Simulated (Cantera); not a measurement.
Mixture: 5.38 % C2H4, 19.9 % O2, 74.7 % N2, equivalence ratio 0.81, at 0.987 atm, adiabatic and at constant pressure. Ignition delay is the time to a rise of 400 K.

Computed with Cantera and GRI-Mech 3.0 (53 species, 325 reactions). GRI-Mech 3.0 was tuned for natural gas; its chemistry of ethylene as a main component is partial and can be far from experiment.

### Question
Predict: delay at 1200 K; delay at 1275 K; delay at 1350 K; delay at 1425 K; delay at 1500 K; delay at 1575 K; delay at 1650 K; apparent activation energy between 1500 and 1650 K.

### Answer
```
Quantity                                               Result
--------------------------------------------------  ---------
delay at 1200 K                                      0.389 ms
delay at 1275 K                                      0.137 ms
delay at 1350 K                                       75.3 µs
delay at 1425 K                                       48.9 µs
delay at 1500 K                                       34.7 µs
delay at 1575 K                                       25.9 µs
delay at 1650 K                                       20.1 µs
apparent activation energy between 1500 and 1650 K  75 kJ/mol
```
